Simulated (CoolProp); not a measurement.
Diethyl ether at 418.82 K and 0.874 MPa is throttled through a valve to 0.255 MPa with no heat exchange. Each further row changes one setting.

Computed with CoolProp (reference Helmholtz-energy equation of state, Thol 2014).

```json
[
 {"case": "as stated", "temperature change (K)": "-8.2", "final density (kg/m³)": "___"},
 {"case": "outlet pressure 0.0765 MPa", "temperature change (K)": "-10.4", "final density (kg/m³)": "___"},
 {"case": "outlet pressure 0.332 MPa", "temperature change (K)": "-7.2", "final density (kg/m³)": "___"}
]
```

What belongs in the gaps?


- as stated, final density (kg/m³): 5.76
- outlet pressure 0.0765 MPa, final density (kg/m³): 1.69
- outlet pressure 0.332 MPa, final density (kg/m³): 7.57
